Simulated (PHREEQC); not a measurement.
A PHREEQC input (ion-association model, phreeqc.dat):

```
SOLUTION 1
  temp 91
  units mg/L
  pH 5.78 charge
  pe -0.9
  Na 3.13
  K 0.0898
  Ca 1.73
  Mg 0.92
  Cl 0.823
  S(6) 8.72 as SO4
  Alkalinity 5.66 as HCO3
  Ba 0.591
  Si 0.202 as SiO2
  Sr 0.163
END
USE solution 1
EQUILIBRIUM_PHASES 1
  Celestite 0 0
  Gypsum 0 0
  CO2(g) -2 10
END
```

It stops with these messages:

```
ERROR: pH adustment cannot attain charge balance when alkalinity is fixed.
ERROR: Program terminating due to input errors.
```

The fault: pH asked from the charge balance while alkalinity is fixed. The line should read `pH 5.78` where the input has `pH 5.78 charge`. With the mend the run ends at pH 6.28 and ionic strength 0.000470 mol/kgw.
